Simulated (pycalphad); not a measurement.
Effect of Mn content in Al-Si-Mn

All values are pycalphad results on the COST 507 light-alloy database (1999) (1 atm), not direct measurements. The database dates from 1999; later assessments differ in places, in temperatures and in the compounds included. Phase fractions are per mole of atoms.

```json
[
 {"alloy": "Al-1.57Si-2.5Mn (at.%)", "liquidus (°C)": "736", "first solid": "ALMNSI_BETA", "solidus (°C)": "644", "phases at 327 °C": "fcc 0.86, ALMNSI_ALPHA 0.14"},
 {"alloy": "Al-1.57Si-9.99Mn (at.%)", "liquidus (°C)": "889", "first solid": "ALMNSI_BETA", "solidus (°C)": "654", "phases at 327 °C": "AL12MN 0.52, ALMNSI_ALPHA 0.34, fcc 0.13"},
 {"alloy": "Al-1.57Si-14.99Mn (at.%)", "liquidus (°C)": "930", "first solid": "AL11MN4", "solidus (°C)": "664", "phases at 327 °C": "AL6MN 0.59, ALMNSI_ALPHA 0.35, AL12MN 0.06"}
]
```

Database names, with the compositions (at.%) that they take in these runs: ALMNSI_BETA: Al 71 Mn 23 Si 4-6; ALMNSI_ALPHA: Al 72-78 Mn 17 Si 4-11; AL6MN: Al 86 Mn 14; AL12MN: Al 92 Mn 8; AL11MN4: Al 73 Mn 27.
